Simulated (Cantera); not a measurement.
A perfectly stirred reactor is fed with 2.97 % C2H6, 20.4 % O2, 76.6 % N2, at 8.90 bar; it is adiabatic with a 475 K inlet, and is followed from long to short residence time, starting on the burning branch (τ in s: 0.32, 0.14, 0.06, 0.026, 0.011, 0.0049, 0.0021, 0.00092, 0.0004, 0.00017, 7.4e-05, 3.2e-05).

Detailed kinetics in Cantera: GRI-Mech 3.0 (53 species, 325 reactions).

**Question.** Predict: blow-out, bracketed by the residence times tried; x(C2H6) at τ = 0.320 s; x(O2) at τ = 0.320 s; x(CH2CO) at τ = 0.320 s; x(H2O2) at τ = 0.320 s; x(C2H6) at τ = 2.10 ms; x(O2) at τ = 2.10 ms; x(CH2CO) at τ = 2.10 ms; x(HCN) at τ = 2.10 ms; x(H2O2) at τ = 2.10 ms.

**Answer.** 
| Property | Result |
|---|---|
| blow-out, bracketed by the residence times tried | burning at 0.400 ms, out at 0.170 ms |
| x(C2H6) at τ = 0.320 s | 3.99e-7 |
| x(O2) at τ = 0.320 s | 0.0983 |
| x(CH2CO) at τ = 0.320 s | 8.35e-7 |
| x(H2O2) at τ = 0.320 s | 6.45e-8 |
| x(C2H6) at τ = 2.10 ms | 1.76e-5 |
| x(O2) at τ = 2.10 ms | 0.0994 |
| x(CH2CO) at τ = 2.10 ms | 3.43e-5 |
| x(HCN) at τ = 2.10 ms | 5.38e-9 |
| x(H2O2) at τ = 2.10 ms | 5.52e-7 |
